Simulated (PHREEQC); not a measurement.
Solution A (0.0082 mol/kgw NaH2PO4, 0.00033 mol/kgw NH3 and 0.0002 mol/kgw NaCl) is mixed with solution B (2.2 mmol/kgw TMAH and 0.0053 mmol/kgw CO2) at 87 °C; shares are by mass of water, 1 kg in all. O2 is buffered at 0.21 atm. No CO2 enters from the air. The run lets Halite precipitate or redissolve, and no other solid.

Model: ion-association model, phreeqc.dat, run in PHREEQC.

Problem. Predict pH, H2PO4- (mol/kgw) at share of solution B = 0.3, 0.6, 0.7.

Solution. 
```json
[
 {"share of solution B": "0.3", "pH": "6.21", "H2PO4- (mol/kgw)": "0.00485"},
 {"share of solution B": "0.6", "pH": "6.85", "H2PO4- (mol/kgw)": "0.00185"},
 {"share of solution B": "0.7", "pH": "7.24", "H2PO4- (mol/kgw)": "0.000855"}
]
```

(CH3)4N+ isn't in the database: it is added as a free cation with an ion size of 4 Å. Away from 25 °C the constants follow the database's enthalpies or fits; those with neither stay at their 25 °C values.
